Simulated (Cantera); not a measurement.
A freely propagating, adiabatic, planar premixed flame of 8.55 % C2H4, 18.3 % O2, 68.9 % N2, 4.19 % CO2, equivalence ratio 1.4, unburnt at 625 K and 2.50 bar; mixture-averaged transport, grid criteria slope 0.08 and curve 0.16, no radiation.

Computed with Cantera and GRI-Mech 3.0 (53 species, 325 reactions). GRI-Mech 3.0 was tuned for natural gas; its chemistry of ethylene as a main component is partial and can be far from experiment. Burning velocities carry a grid error of a few per cent, more on coarse grids.

x: mole fraction of selected species; z is measured from the peak of heat release.

```csv
z (mm),T (K),u (m/s),x C2H4,x O2,x CO2,x NO,x H2O2,x CH2CO
-0.312,625,2.07,0.0855,0.183,0.0419,<1e-8,4.94e-8,<1e-8
-0.208,625,2.07,0.0854,0.183,0.0418,<1e-8,6.00e-7,1.37e-7
-0.156,628,2.09,0.0851,0.182,0.0417,<1e-8,3.99e-6,1.48e-6
-0.104,645,2.16,0.0842,0.180,0.0415,2.24e-8,2.57e-5,1.59e-5
-0.0521,863,2.94,0.0739,0.158,0.0417,5.88e-7,0.000202,0.000594
-0.0260,1240,4.31,0.0507,0.121,0.0441,2.63e-6,0.000227,0.00296
0,(withheld),5.87,(withheld),(withheld),(withheld),(withheld),(withheld),(withheld)
0.0260,1935,7.00,0.00433,0.0412,0.0549,1.84e-5,1.61e-6,0.00205
0.0521,2089,7.59,0.000442,0.0214,0.0612,3.47e-5,5.15e-7,0.000462
0.104,2177,7.89,1.25e-6,0.00719,0.0724,6.44e-5,2.03e-7,9.77e-6
0.208,2215,8.00,<1e-8,0.00323,0.0815,8.53e-5,1.53e-7,<1e-8
0.417,2256,8.12,<1e-8,(withheld),0.0843,(withheld),(withheld),<1e-8
0.833,2299,8.25,<1e-8,0.00130,0.0853,0.000104,8.14e-8,<1e-8
```

**Question.** Complete the blanks.

**Answer.** 
- 0, T (K): 1649
- 0, x C2H4: 0.0209
- 0, x O2: 0.0753
- 0, x CO2: 0.0489
- 0, x NO: 7.67e-6
- 0, x H2O2: 2.24e-5
- 0, x CH2CO: 0.00445
- 0.417, x O2: 0.00216
- 0.417, x NO: 9.50e-5
- 0.417, x H2O2: 1.17e-7
